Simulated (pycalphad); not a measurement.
Source of the numbers: pycalphad with the COST 507 light-alloy database (1999); pressure 1 atm. The database dates from 1999; later assessments differ in places, in temperatures and in the compounds included. The system is extrapolated from its subsystems; higher-order compounds may be missing. Phase fractions are per mole of atoms.

**Question.** Give the equilibrium state of Ti-15.81V-9.452Si (wt.%) at 1330 K.

**Answer.** bcc, fraction 0.679, with 22.2 V, 3.0 Si wt.%; SI3TI5, fraction 0.321, with no V, 25.4 Si wt.%.

**Question.** Give the equilibrium state of Ti-15.81V-9.452Si (wt.%) at 970 K.

**Answer.** SITI3, fraction 0.565, with no V, 16.4 Si wt.%; bcc, fraction 0.435, with 34.0 V, 1.5 Si wt.%.

Database names, with the compositions (at.%) that they take in these runs: SI3TI5: Ti 63 Si 37; SITI3: Ti 75 Si 25. An entry "none" or "no" means that the model of the phase leaves that element out.
